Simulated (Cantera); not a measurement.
## Ignition delay

Mixture: C2H4 : O2 : N2 = 1 : 2.73 : 10.3 (molar parts), at 0.420 bar, adiabatic and at constant volume. Ignition delay is the time to a rise of 400 K.

Model: GRI-Mech 3.0 (53 species, 325 reactions), integrated in Cantera. GRI-Mech 3.0 was tuned for natural gas; its chemistry of ethylene as a main component is partial and can be far from experiment.

```csv
T0 (K),delay (ms)
1050,25.9
1125,2.33
1200,0.492
1275,0.228
1350,0.137
1425,0.0921
1500,0.0664
1575,0.0500
1650,0.0390
1725,0.0312
```

| Quantity | Value |
|---|---|
| apparent activation energy between 1575 and 1725 K | 71 kJ/mol |
